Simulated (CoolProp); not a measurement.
A simple Rankine cycle with acetone: condensing at 289.15 K, boiler at 0.138 MPa, turbine inlet 340.5 K, turbine efficiency 0.7, pump efficiency 0.6, no recuperator. Each further row changes one setting.

Model: reference Helmholtz-energy equation of state, Lemmon 2006, in CoolProp. It is a short technical equation, of lower accuracy than the large ones.

| case | thermal efficiency (%) | net work (kJ/kg) | heat in (kJ/kg) | turbine exit temperature (K) | volume ratio over the turbine |
|---|---|---|---|---|---|
| as stated | 9.3 | 56.2 | 602 | … | 5.99 |
| turbine inlet 360.5 K | … | 60.1 | 634 | 311.9 | 6.01 |
| condensing temperature 281.15 K | … | 66.5 | 619 | 282.2 | 8.56 |
| boiler pressure 0.0966 MPa | 7.7 | 46.9 | 606 | 301.2 | 4.27 |
| turbine efficiency 0.6 | 8.0 | 48.1 | 602 | 297.0 | 6.13 |

Problem. Fill in the missing entries.

Solution. 
- as stated, turbine exit temperature (K): 291.0
- turbine inlet 360.5 K, thermal efficiency (%): 9.5
- condensing temperature 281.15 K, thermal efficiency (%): 10.7
